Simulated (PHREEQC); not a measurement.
Part of a PHREEQC output (ion-association model, phreeqc.dat) (species under 1e-09 mol/kgw left out):

```
Initial solution 1.

-----------------------------Solution composition------------------------------

	Elements           Molality       Moles

	Ba                2.006e-05   2.006e-05
	Ca                1.637e-03   1.637e-03
	Cl                1.955e-03   1.955e-03
	Fe(3)             5.022e-05   5.022e-05
	K                 4.764e-05   4.764e-05
	Mg                2.946e-03   2.946e-03
	Na                1.250e-02   1.250e-02
	S(6)              1.074e-02   1.074e-02
	Sr                6.699e-04   6.699e-04
	Zn                6.696e-06   6.696e-06

----------------------------Description of solution----------------------------

                                       pH  =   3.870
                                       pe  =   9.000
    Specific Conductance (µS/cm,  90°C)  = 5383
                        Density (g/cm³)  =   0.96672
                               Volume (L)  =   1.03608
                        Activity of water  =   1.000
                 Ionic strength (mol/kgw)  =   2.753e-02
                       Mass of water (kg)  =   1.000e+00
                 Total alkalinity (eq/kg)  =  -4.798e-04
                       Temperature (°C)  =  90.00
                  Electrical balance (eq)  =   2.063e-04
 Percent error, 100*(Cat-|An|)/(Cat+|An|)  =   0.59
                               Iterations  =   8
                                  Total H  = 1.110130e+02
                                  Total O  = 5.554927e+01

----------------------------Distribution of species----------------------------

                                               Log       Log       Log    mole V
   Species          Molality    Activity  Molality  Activity     Gamma  cm³/mol

   H+              1.565e-04   1.349e-04    -3.806    -3.870    -0.064      0.00
   OH-             3.516e-09   2.917e-09    -8.454    -8.535    -0.081     -4.94
   H2O             5.551e+01   9.995e-01     1.744    -0.000     0.000     18.66
Ba            2.006e-05
   Ba+2            1.060e-05   5.158e-06    -4.975    -5.288    -0.313    -10.64
   BaSO4           9.460e-06   9.520e-06    -5.024    -5.021     0.003     (0)
Ca            1.637e-03
   Ca+2            1.098e-03   5.525e-04    -2.959    -3.258    -0.298    -18.60
   CaSO4           5.365e-04   5.399e-04    -3.270    -3.268     0.003      8.76
   CaHSO4+         2.105e-06   1.757e-06    -5.677    -5.755    -0.078     (0)
Cl            1.955e-03
   Cl-             1.955e-03   1.626e-03    -2.709    -2.789    -0.080     17.06
   ZnCl+           1.084e-07   9.034e-08    -6.965    -7.044    -0.079     18.97
Fe(3)         5.022e-05
   Fe(OH)2+        4.538e-05   3.824e-05    -4.343    -4.418    -0.074     (0)
   FeOH+2          4.136e-06   2.059e-06    -5.383    -5.686    -0.303     (0)
   Fe(OH)3         3.713e-07   3.737e-07    -6.430    -6.428     0.003     (0)
   FeSO4+          2.912e-07   2.446e-07    -6.536    -6.611    -0.076     (0)
   Fe(SO4)2-       2.908e-08   2.428e-08    -7.536    -7.615    -0.078     (0)
   Fe+3            7.061e-09   1.860e-09    -8.151    -8.731    -0.579     (0)
K             4.764e-05
   K+              4.475e-05   3.716e-05    -4.349    -4.430    -0.081     10.19
   KSO4-           2.896e-06   2.440e-06    -5.538    -5.613    -0.074     33.80
Mg            2.946e-03
   MgSO4           1.869e-03   1.881e-03    -2.728    -2.726     0.003      7.11
   Mg+2            1.077e-03   5.511e-04    -2.968    -3.259    -0.291    -24.00
   MgOH+           2.162e-09   1.836e-09    -8.665    -8.736    -0.071     (0)
Na            1.250e-02
   Na+             1.219e-02   1.022e-02    -1.914    -1.991    -0.077      0.41
   NaSO4-          3.139e-04   2.645e-04    -3.503    -3.578    -0.074      8.95
S(6)          1.074e-02
   SO4-2           7.415e-03   3.682e-03    -2.130    -2.434    -0.304     14.96
   MgSO4           1.869e-03   1.881e-03    -2.728    -2.726     0.003      7.11
   CaSO4           5.365e-04   5.399e-04    -3.270    -3.268     0.003      8.76
   HSO4-           3.168e-04   2.645e-04    -3.499    -3.578    -0.078     41.29
   NaSO4-          3.139e-04   2.645e-04    -3.503    -3.578    -0.074      8.95
   SrSO4           2.703e-04   2.720e-04    -3.568    -3.565     0.003     25.50
   BaSO4           9.460e-06   9.520e-06    -5.024    -5.021     0.003     (0)
   KSO4-           2.896e-06   2.440e-06    -5.538    -5.613    -0.074     33.80
   ZnSO4           2.539e-06   2.555e-06    -5.595    -5.593     0.003     16.32
   CaHSO4+         2.105e-06   1.757e-06    -5.677    -5.755    -0.078     (0)
   FeSO4+          2.912e-07   2.446e-07    -6.536    -6.611    -0.076     (0)
   Zn(SO4)2-2      1.045e-07   5.072e-08    -6.981    -7.295    -0.314     16.03
   Fe(SO4)2-       2.908e-08   2.428e-08    -7.536    -7.615    -0.078     (0)
Sr            6.699e-04
   Sr+2            3.996e-04   2.021e-04    -3.398    -3.694    -0.296    -18.86
   SrSO4           2.703e-04   2.720e-04    -3.568    -3.565     0.003     25.50
Zn            6.696e-06
   Zn+2            3.942e-06   1.963e-06    -5.404    -5.707    -0.303    -28.69
   ZnSO4           2.539e-06   2.555e-06    -5.595    -5.593     0.003     16.32
   ZnCl+           1.084e-07   9.034e-08    -6.965    -7.044    -0.079     18.97
   Zn(SO4)2-2      1.045e-07   5.072e-08    -6.981    -7.295    -0.314     16.03
   ZnOH+           1.094e-09   9.135e-10    -8.961    -9.039    -0.078     (0)

------------------------------Saturation indices-------------------------------

  Phase               SI** log IAP   log K(363 K,   1 atm)

  Barite            1.76     -7.72   -9.49  BaSO4
  Celestite         0.95     -6.13   -7.08  SrSO4
  Fe(OH)3(a)       -2.01      2.88    4.89  Fe(OH)3
  Goethite          5.78      2.88   -2.90  FeOOH
  Gypsum           -0.90     -5.69   -4.79  CaSO4:2H2O
  H2(g)           -26.00    -29.12   -3.12  H2
  H2O(g)           -0.16     -0.00    0.16  H2O
  Halite           -6.39     -4.78    1.61  NaCl
  Hematite         13.81      5.76   -8.05  Fe2O3
  Jarosite-K        1.04    -12.27  -13.31  KFe3(SO4)2(OH)6
  O2(g)           -13.80    -16.92   -3.11  O2
  Sylvite          -8.39     -7.22    1.17  KCl
  Zn(OH)2(e)       -9.47      2.03   11.50  Zn(OH)2

**For a gas, SI = log10(fugacity). Fugacity = pressure * phi / 1 atm.
  For ideal gases, phi = 1.
```

Task: What share of the K does its main species hold, and what mean charge does dissolved K carry?

Result: K+ holds 94 % of the K; over all its species the charge per K is 0.88.

No solid was allowed to form. The solution is supersaturated, for example in Barite, Celestite, so a real one may precipitate; this is no full list. Species that the database lacks are ignored. Constants without temperature data keep their 25 °C values here. Rows of some solids may be left out of the saturation table. Solids whose constants lack an enthalpy keep their 25 °C log K in the table.
